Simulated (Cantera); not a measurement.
**Adiabatic ignition**

An adiabatic, constant-volume homogeneous reactor starts with 5.11 % CH3OH, 18.7 % O2, 70.6 % N2, 5.62 % H2O, equivalence ratio 0.41, at 1800 K and 1.80 bar.

Computed with Cantera and GRI-Mech 3.0 (53 species, 325 reactions). GRI-Mech 3.0 was tuned for natural gas; its chemistry of methanol as a main component is partial and can be far from experiment.

```tsv
t (s)	T (K)	P (bar)	x CH3OH	x O2	x H	x H2O2	x CH2O
3.00e-6	1801	1.80	0.0485	0.185	2.32e-5	5.11e-5	0.00205
1.50e-5	2199	2.35	1.13e-6	0.128	0.00546	6.54e-7	4.09e-5
7.54e-5	2634	2.74	<1e-12	0.104	0.00173	6.62e-7	2.28e-11
0.000378	2644	2.75	<1e-12	0.103	0.00154	7.04e-7	2.07e-11
0.00189	2632	2.73	<1e-12	0.0997	0.00145	6.78e-7	1.94e-11
0.00950	2620	2.72	<1e-12	0.0961	0.00136	6.50e-7	1.81e-11
0.0476	2619	2.72	<1e-12	0.0959	0.00136	6.49e-7	1.80e-11
0.239	2619	2.72	<1e-12	0.0959	0.00136	6.49e-7	1.80e-11
1.20	2619	2.72	<1e-12	0.0959	0.00136	6.49e-7	1.80e-11
6.00	2619	2.72	<1e-12	0.0959	0.00136	6.49e-7	1.80e-11
```
x: mole fraction; the columns are a selection and need not sum to one.

The time of steepest temperature rise comes out as 13.9 µs, the temperature at 6.00 s is 2619 K and the equilibrium temperature is 2619 K. The x(CH3OH) at 6.00 s is <1e-12 (gas-phase equilibrium <1e-12). The x(O2) at 6.00 s is 0.0959 (gas-phase equilibrium 0.0959) and the x(H) at 6.00 s is 0.00136 (gas-phase equilibrium 0.00136).
